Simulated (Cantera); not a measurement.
Feed: 1 mol SiC, a varied amount of CO₂, 520 mol N₂, equilibrated at 20.3 Torr.

Method: chemical equilibrium by Gibbs-energy minimisation in Cantera with the NASA 1993 tables (ideal gas, pure condensed phases). Candidate condensed phases: C, Si, SiC, SiO₂, Si₂N₂O, Si₃N₄; 34 gas species. N₂ is the only nitrogen source here; it is nearly inert below about 1500 K, so the nitride shown seldom forms there in practice. Mutual solubility and eutectic melting of coexisting phases are not modelled. The tables hold silica as quartz up to 1696 K and as liquid above; real silica turns to tridymite and cristobalite and melts near 1996 K. Rates play no part.

Task: What condenses at these points (T in K, n(CO₂) in mol): (1500, 0.17); (2100, 0.06); (1400, 0.06); (1800, 0.7); (1800, 0.49); (1800, 2.8); (1800, 2); (1000, 2.8)?

Result: 
```
T (K)  n(CO₂) in mol    condensed phases  Si condensed (%)
-----  -------------  ------------------  ----------------
1500            0.17        SiC + Si₂N₂O              99.8
2100            0.06             C + SiC              76.0
1400            0.06  C + Si₂N₂O + Si₃N₄             100.0
1800             0.7                 SiC              64.3
1800            0.49                 SiC              74.9
1800             2.8                SiO₂              67.4
1800               2            gas only               0.0
1000             2.8            C + SiO₂             100.0
```
